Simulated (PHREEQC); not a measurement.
PHREEQC input (ion-association model, phreeqc.dat):

```
SOLUTION_MASTER_SPECIES
  Tma  Tma+  0  Tma  74.145  # tetramethylammonium, taken as a free cation
SOLUTION_SPECIES
  Tma+ = Tma+
    -log_k 0
    -gamma 4.0 0
SOLUTION 1
  temp 20
  units mmol/kgw
  pH 7 charge
  F 19.4
  Tma 0.4
  Si 0.029
  Cl 0.16
  C(4) 1 CO2(g) -2
END
```

Output (species under 1e-10 mol/kgw left out):

```
Initial solution 1.

-----------------------------Solution composition------------------------------

	Elements           Molality       Moles

	C(4)              3.913e-04   3.913e-04  Equilibrium with CO2(g)
	Cl                1.600e-04   1.600e-04
	F                 1.940e-02   1.940e-02
	Si                2.900e-05   2.900e-05
	Tma               4.000e-04   4.000e-04

----------------------------Description of solution----------------------------

                                       pH  =   2.474      Charge balance
                                       pe  =   4.000
    Specific Conductance (µS/cm,  20°C)  = 1235
                        Density (g/cm³)  =   0.99844
                               Volume (L)  =   1.00200
                        Activity of water  =   1.000
                 Ionic strength (mol/kgw)  =   4.001e-03
                       Mass of water (kg)  =   1.000e+00
                 Total alkalinity (eq/kg)  =  -1.916e-02
                       Total CO2 (mol/kg)  =   3.913e-04
                       Temperature (°C)  =  20.00
                  Electrical balance (eq)  =   5.963e-19
 Percent error, 100*(Cat-|An|)/(Cat+|An|)  =   0.00
                               Iterations  =  14
                                  Total H  = 1.110315e+02
                                  Total O  = 5.550700e+01

----------------------------Distribution of species----------------------------

                                               Log       Log       Log    mole V
   Species          Molality    Activity  Molality  Activity     Gamma  cm³/mol

   H+              3.572e-03   3.357e-03    -2.447    -2.474    -0.027      0.00
   H2O             5.551e+01   9.996e-01     1.744    -0.000     0.000     18.05
C(4)          3.913e-04
   CO2             3.913e-04   3.916e-04    -3.408    -3.407     0.000     34.19
   HCO3-           5.171e-08   4.840e-08    -7.286    -7.315    -0.029     24.31
   (CO2)2          2.373e-09   2.375e-09    -8.625    -8.624     0.000     68.37
Cl            1.600e-04
   Cl-             1.600e-04   1.494e-04    -3.796    -3.826    -0.030     17.94
F             1.940e-02
   HF              1.527e-02   1.529e-02    -1.816    -1.816     0.000     12.26
   F-              3.555e-03   3.319e-03    -2.449    -2.479    -0.030     -1.36
   HF2-            1.998e-04   1.867e-04    -3.699    -3.729    -0.029     21.84
   SiF6-2          2.900e-05   2.220e-05    -4.538    -4.654    -0.116     42.34
Si            2.900e-05
   SiF6-2          2.900e-05   2.220e-05    -4.538    -4.654    -0.116     42.34
Tma           4.000e-04
   Tma+            4.000e-04   3.737e-04    -3.398    -3.427    -0.030     (0)

------------------------------Saturation indices-------------------------------

  Phase               SI** log IAP   log K(293 K,   1 atm)

  Chalcedony       -6.66    -10.27   -3.61  SiO2
  CO2(g)           -2.00     -3.41   -1.41  CO2	 Pressure   0.0 atm, phi 1.000
  H2(g)           -12.99    -16.08   -3.09  H2
  H2O(g)           -1.63     -0.00    1.63  H2O
  O2(g)           -59.02    -61.87   -2.85  O2
  Quartz           -6.21    -10.27   -4.06  SiO2
  SiO2(a)          -7.51    -10.27   -2.75  SiO2

**For a gas, SI = log10(fugacity). Fugacity = pressure * phi / 1 atm.
  For ideal gases, phi = 1.
```

No solid was allowed to form. Species that the database lacks are ignored. (CH3)4N+ isn't in the database: it is added as a free cation with an ion size of 4 Å. SiF6-2 is the database's only silicon fluoride. Rows of some solids may be left out of the saturation table. The pe isn't typed and stays at its default of 4, so the indices of metals, sulfur and redox gases mean little. The printed conductance leaves out ions that have no diffusion coefficient in the database.
